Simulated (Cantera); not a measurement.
What does this Cantera script print?

```python
import numpy as np
import cantera as ct

gas_names = """
    F FO FO2 F2 F2O FS2F,fluorodisu H HF HOF HO2 HSO3F H2 H2F2 H2O H2O2 H2S H2SO4 H3F3 H4F4 H5F5 H6F6
    H7F7 O OH O2 O3 S SF SF2 SF3 SF4 SF5 SF6 SH SO SOF2 SO2 SO2F2 SO3 S2 S2F2,thiothiony S2O S8
""".split()
cond_names = """
    H2O(s) H2O(L) H2SO4(L) S(cr1) S(cr2) S(L)
""".split()


# ... load() reads the species with a 1 bar reference pressure and builds the phases ...
atoms = {
    'HF': {'H': 1, 'F': 1},
    'H2': {'H': 2},
    'SO2': {'S': 1, 'O': 2},
}
top_T = {}  # K; cautious upper limits of use, not melting points


# ... equilibrate(T, P, feed) seeds the gas with the atoms and calls Mixture.equilibrate('TP', solver="vcs", rtol=1e-11, max_steps=5000) ...
results = []
feed = {'HF': 1, 'H2': 0.21, 'SO2': 0.58}  # mol
T = 3075  # K
for P in [10, 84, 710, 6000, 50000, 420000, 3600000, 30000000]:
    mix = equilibrate(T, P, feed)
    results.append((T, P, feed, dict(zip(mix.species_names, mix.species_moles))))
    x = sorted(zip(gas.X, gas.species_names), reverse=True)
    print(f"T = {T:g} K  P = {P:g} Pa  gas = {mix.phase_moles(0):.4g} mol")
    print("   x: " + "  ".join(f"{s} {v:.3e}" for v, s in x if v > 1e-06))
    print("   condensed (mol): " + ("  ".join(f"{mix.phase(i).name} {mix.phase_moles(i):.4g}"
          for i in range(1, mix.n_phases) if mix.phase_moles(i) > 1e-12) or "none"))
```

It prints:

```
T = 3075 K  P = 10 Pa  gas = 4.044 mol
   x: H 3.242e-01  O 2.841e-01  F 2.213e-01  S 1.417e-01  HF 2.597e-02  SO 1.614e-03  OH 3.879e-04  O2 3.810e-04  H2 2.689e-04  SH 2.476e-05  S2 2.046e-05  SO2 3.756e-06  SF 3.263e-06
   condensed (mol): none
T = 3075 K  P = 84 Pa  gas = 3.632 mol
   x: O 2.948e-01  H 2.627e-01  F 1.530e-01  S 1.445e-01  HF 1.223e-01  SO 1.434e-02  O2 3.446e-03  OH 2.740e-03  H2 1.483e-03  SO2 2.909e-04  S2 1.786e-04  SH 1.718e-04  H2O 4.402e-05  SF 1.933e-05
   condensed (mol): none
T = 3075 K  P = 710 Pa  gas = 2.93 mol
   x: HF 2.799e-01  O 2.444e-01  H 1.773e-01  S 1.089e-01  SO 7.577e-02  F 6.141e-02  O2 2.003e-02  OH 1.296e-02  SO2 1.077e-02  H2 5.711e-03  H2O 1.188e-03  S2 8.577e-04  SH 7.388e-04  SF 4.940e-05  S2O 6.187e-06  H2S 1.245e-06
   condensed (mol): none
T = 3075 K  P = 6000 Pa  gas = 2.309 mol
   x: HF 4.149e-01  SO 1.282e-01  O 1.135e-01  H 1.057e-01  SO2 7.155e-02  S 4.695e-02  O2 3.653e-02  OH 3.033e-02  F 1.807e-02  H2 1.715e-02  H2O 1.401e-02  SH 1.604e-03  S2 1.347e-03  SF 5.295e-05  S2O 3.813e-05  H2S 1.362e-05  SO3 2.736e-06  HO2 2.421e-06
   condensed (mol): none
T = 3075 K  P = 50000 Pa  gas = 1.979 mol
   x: HF 4.990e-01  SO2 1.549e-01  SO 1.152e-01  H2O 4.742e-02  H 4.342e-02  O 3.282e-02  OH 3.001e-02  O2 2.543e-02  H2 2.411e-02  S 1.751e-02  F 6.350e-03  SH 2.049e-03  S2 1.562e-03  S2O 1.065e-04  H2S 5.953e-05  SF 5.785e-05  SO3 1.427e-05  HO2 5.769e-06
   condensed (mol): none
T = 3075 K  P = 420000 Pa  gas = 1.844 mol
   x: HF 5.397e-01  SO2 2.104e-01  SO 8.828e-02  H2O 7.608e-02  H2 2.181e-02  OH 1.746e-02  H 1.425e-02  O2 9.518e-03  S 7.569e-03  O 6.928e-03  F 2.491e-03  S2 2.450e-03  SH 2.440e-03  S2O 2.963e-04  H2S 1.955e-04  SF 8.239e-05  SO3 3.437e-05  H2F2 6.279e-06  HO2 5.953e-06
   condensed (mol): none
T = 3075 K  P = 3.6e+06 Pa  gas = 1.793 mol
   x: HF 5.564e-01  SO2 2.368e-01  H2O 9.166e-02  SO 6.631e-02  H2 1.754e-02  OH 8.013e-03  S2 5.278e-03  H 4.364e-03  S 3.794e-03  SH 3.212e-03  O2 2.493e-03  O 1.211e-03  F 9.784e-04  S2O 9.564e-04  H2S 6.756e-04  SF 1.390e-04  SO3 5.795e-05  H2F2 5.722e-05  HO2 4.093e-06  SF2 1.976e-06
   condensed (mol): none
T = 3075 K  P = 3e+07 Pa  gas = 1.768 mol
   x: HF 5.640e-01  SO2 2.508e-01  H2O 1.004e-01  SO 4.620e-02  H2 1.264e-02  S2 9.238e-03  SH 3.607e-03  OH 3.582e-03  S2O 2.545e-03  H2S 1.859e-03  S 1.739e-03  H 1.283e-03  O2 6.913e-04  H2F2 4.899e-04  F 4.047e-04  O 2.209e-04  SF 2.197e-04  SO3 9.329e-05  SF2 1.076e-05  SOF2 7.502e-06  HO2 2.781e-06  S2F2,thiothiony 2.262e-06
   condensed (mol): none
```

Cantera equilibrium calculation (NASA polynomials, part measured and part estimated; ideal gas, pure solids and liquids). The ideal-gas law is rough above about 30 bar.
